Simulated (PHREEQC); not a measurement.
Part of a PHREEQC output (ion-association model, phreeqc.dat) (species under 1e-09 mol/kgw left out):

```
Initial solution 1.

-----------------------------Solution composition------------------------------

	Elements           Molality       Moles

	Cl                5.000e-03   5.000e-03
	Cu(2)             3.500e-01   3.500e-01
	Na                2.500e-03   2.500e-03
	S(6)              3.500e-01   3.500e-01
	Zn                7.000e-04   7.000e-04

----------------------------Description of solution----------------------------

                                       pH  =   3.666      Charge balance
                                       pe  =   4.000
    Specific Conductance (µS/cm,  25°C)  = 20510
                        Density (g/cm³)  =   1.05162
                               Volume (L)  =   1.00431
                        Activity of water  =   0.991
                 Ionic strength (mol/kgw)  =   6.372e-01
                       Mass of water (kg)  =   1.000e+00
                 Total alkalinity (eq/kg)  =  -1.100e-03
                       Temperature (°C)  =  25.00
                  Electrical balance (eq)  =  -6.273e-12
 Percent error, 100*(Cat-|An|)/(Cat+|An|)  =  -0.00
                               Iterations  =  45
                                  Total H  = 1.110136e+02
                                  Total O  = 5.690623e+01

----------------------------Distribution of species----------------------------

                                               Log       Log       Log    mole V
   Species          Molality    Activity  Molality  Activity     Gamma  cm³/mol

   H+              2.850e-04   2.156e-04    -3.545    -3.666    -0.121      0.00
   H2O             5.551e+01   9.912e-01     1.744    -0.004     0.000     18.07
Cl            5.000e-03
   Cl-             4.545e-03   2.883e-03    -2.342    -2.540    -0.198     18.77
   CuCl+           4.532e-04   2.868e-04    -3.344    -3.542    -0.199      1.84
   ZnCl+           5.246e-07   3.320e-07    -6.280    -6.479    -0.199    -15.82
   CuCl2           3.834e-07   4.440e-07    -6.416    -6.353     0.064     31.02
Cu(2)         3.500e-01
   CuSO4           1.908e-01   2.210e-01    -0.719    -0.656     0.064     13.09
   Cu+2            1.587e-01   3.696e-02    -0.799    -1.432    -0.633    -25.34
   CuCl+           4.532e-04   2.868e-04    -3.344    -3.542    -0.199      1.84
   Cu2(OH)2+2      4.141e-06   1.263e-06    -5.383    -5.898    -0.516     (0)
   CuOH+           2.685e-06   1.699e-06    -5.571    -5.770    -0.199     (0)
   CuCl2           3.834e-07   4.440e-07    -6.416    -6.353     0.064     31.02
   Cu(OH)2         1.409e-08   1.632e-08    -7.851    -7.787     0.064     (0)
Na            2.500e-03
   Na+             2.164e-03   1.552e-03    -2.665    -2.809    -0.144     -0.53
   NaSO4-          3.357e-04   2.278e-04    -3.474    -3.643    -0.169     20.98
S(6)          3.500e-01
   CuSO4           1.908e-01   2.210e-01    -0.719    -0.656     0.064     13.09
   SO4-2           1.573e-01   2.928e-02    -0.803    -1.533    -0.730     17.41
   HSO4-           8.260e-04   6.139e-04    -3.083    -3.212    -0.129     40.95
   NaSO4-          3.357e-04   2.278e-04    -3.474    -3.643    -0.169     20.98
   ZnSO4           2.536e-04   2.937e-04    -3.596    -3.532     0.064     21.71
   Zn(SO4)2-2      2.291e-04   6.990e-05    -3.640    -4.156    -0.516     -5.50
Zn            7.000e-04
   ZnSO4           2.536e-04   2.937e-04    -3.596    -3.532     0.064     21.71
   Zn(SO4)2-2      2.291e-04   6.990e-05    -3.640    -4.156    -0.516     -5.50
   Zn+2            2.167e-04   4.278e-05    -3.664    -4.369    -0.705    -24.12
   ZnCl+           5.246e-07   3.320e-07    -6.280    -6.479    -0.199    -15.82

------------------------------Saturation indices-------------------------------

  Phase               SI** log IAP   log K(298 K,   1 atm)

  H2(g)           -15.38    -18.48   -3.10  H2
  H2O(g)           -1.51     -0.00    1.50  H2O
  Halite           -6.92     -5.35    1.57  NaCl
  O2(g)           -52.53    -55.42   -2.89  O2
  Zn(OH)2(e)       -8.54      2.96   11.50  Zn(OH)2

**For a gas, SI = log10(fugacity). Fugacity = pressure * phi / 1 atm.
  For ideal gases, phi = 1.
```

Task: What share of the Cu does its main species hold, and what mean charge does dissolved Cu carry?

Result: CuSO4 holds 55 % of the Cu; over all its species the charge per Cu is 0.91.

Precipitation was switched off in this run. Species that the database lacks are ignored. Rows of some solids may be left out of the saturation table. The pe isn't typed and stays at its default of 4, so the indices of metals, sulfur and redox gases mean little.
